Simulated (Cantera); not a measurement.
Cantera with NASA thermochemical tables; ideal gases at 1 bar, condensed phases pure. Values are per mole of reaction as written; species without (g) are pure solids or liquids, kept so even where they would boil at 1 bar.

Task: Between 748 and 948 K, where is each reaction favourable under standard conditions?
- Cl₂(g) + 2 FeCl₂ = 2 FeCl₃
- FeCl₂(g) + Cl(g) = FeCl₃
- Fe + 2 Cl(g) = FeCl₂

Result: 
- Cl₂(g) + 2 FeCl₂ = 2 FeCl₃: ΔG° is -16 kJ at 748 K and -19 kJ at 948 K; it stays negative (K > 1). ΔH° is 1 kJ and ΔS° 21 J/K at 948 K.
- FeCl₂(g) + Cl(g) = FeCl₃: ΔG° is -158 kJ at 748 K and -116 kJ at 948 K; it stays negative (K > 1). ΔH° is -310 kJ and ΔS° -204 J/K at 948 K.
- Fe + 2 Cl(g) = FeCl₂: ΔG° is -407 kJ at 748 K and -360 kJ at 948 K; it stays negative (K > 1). ΔH° is -581 kJ and ΔS° -234 J/K at 948 K.
